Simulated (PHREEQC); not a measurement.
Make-up at 25 °C: 0.003 mol NaHCO3, 0.00049 mol Na2HPO4 and 0.0016 mol NaCl per kg of water. Closed to the air; pH follows from the charge balance.

All values are PHREEQC results (ion-association model, phreeqc.dat), not measurements.

Each row changes one thing in this solution. No solid was allowed to form.

```tsv
case	pH	ionic strength (mol/kgw)	HPO4-2 (mol/kgw)	H2PO4- (mol/kgw)	NaHPO4- (mol/kgw)	PO4-3 (mol/kgw)
as made	8.39	0.00607	0.000462	2.39e-5	3.62e-6	7.78e-8
Na2HPO4 from 0.00049 to 0.00098 mol/kgw	…	0.00752	0.000932	3.93e-5	8.31e-6	1.95e-7
NaHCO3 left out	…	0.00306	0.000479	8.45e-6	1.90e-6	2.25e-7
NaCl left out	8.40	0.00448	0.000463	2.39e-5	2.70e-6	7.63e-8
NaHCO3 from 0.003 to 0.0015 mol/kgw	8.48	0.00457	0.000467	2.02e-5	2.78e-6	9.17e-8
```

Question: What belongs in the gaps?

Answer: 
- Na2HPO4 from 0.00049 to 0.00098 mol/kgw, pH: 8.46
- NaHCO3 left out, pH: 8.88

Species that the database lacks are ignored.
